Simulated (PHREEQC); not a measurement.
**Arsenic or selenium liquor (model solution)**

A solution holds 0.026 mol Na2HAsO4, 0.39 mol H2SO4 and 0.00012 mol CuSO4 per kg of water, at 25 °C. It is in equilibrium with CO2 at log p = -3.4 (atm). Otherwise closed; pH follows from the charge balance.

Model: ion-association model, wateq4f.dat, run in PHREEQC.

Task: Give the saturation index SI = log(IAP/K) of Mirabilite (Na2SO4:10H2O), Chalcanthite (CuSO4:5H2O), before anything precipitates. Which could form?

Result: Mirabilite -3.93; Chalcanthite -4.13. All of them are undersaturated. (pH 0.54.)

The database has no arsenate complexes of Cu.

A positive SI says that a solid can form, not how fast.
